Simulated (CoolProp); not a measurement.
Vapour-liquid equilibrium of R125 (1) + CF3OCH3 (HFE-143m) (2) at 0.69 MPa; x and y are mole fractions of (1).

Model: multi-fluid Helmholtz-energy mixture model, Lemmon 2005 and Akasaka 2012; pair parameters Bell 2016, in CoolProp.

| x | bubble temperature (K) | y at the bubble point | dew temperature at overall composition x (K) | liquid density (mol/L) |
|---|---|---|---|---|
| 0.05 | 302.6 | 0.091 | 303.5 | 10.73 |
| 0.2 | 297.0 | 0.331 | 300.2 | … |
| 0.35 | 291.7 | 0.525 | 296.5 | 10.89 |
| 0.5 | 286.9 | 0.679 | 292.4 | 10.94 |
| 0.65 | 282.6 | 0.801 | 287.9 | 10.97 |
| 0.8 | 278.7 | … | 282.6 | 10.98 |
| 0.95 | … | 0.977 | 276.4 | 10.97 |

Task: Fill in the missing entries.

Result: 
- 0.2, liquid density (mol/L): 10.82
- 0.8, y at the bubble point: 0.898
- 0.95, bubble temperature (K): 275.2

No azeotrope shows between x = 0.05 and 0.95.

Pair parameters are fitted to limited data, so mixtures are less certain than the pure fluids.
